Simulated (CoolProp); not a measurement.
The fluid at 503.47 K and 0.497 MPa is throttled through a valve to 0.15 MPa with no heat exchange. The same conditions are run with several fluids, on thermodynamics alone (safety and materials aside).

Computed with CoolProp (reference Helmholtz-energy equation of state of each fluid (ethanol: Schroeder 2014; n-heptane: Span 2003; carbonyl sulfide: Lemmon 2006; 1-butene: Lemmon 2005; tetrahydrofuran: Fiedler 2023)).

| fluid | temperature change (K) | final density (kg/m³) |
|---|---|---|
| ethanol | -4.0 | (withheld) |
| n-heptane | -3.8 | 3.71 |
| carbonyl sulfide | (withheld) | 2.17 |
| 1-butene | -1.8 | 2.03 |
| tetrahydrofuran | -2.9 | (withheld) |

### Question
Some entries are withheld; supply them.

### Answer

- ethanol, final density (kg/m³): 1.68
- carbonyl sulfide, temperature change (K): -2.1
- tetrahydrofuran, final density (kg/m³): 2.63
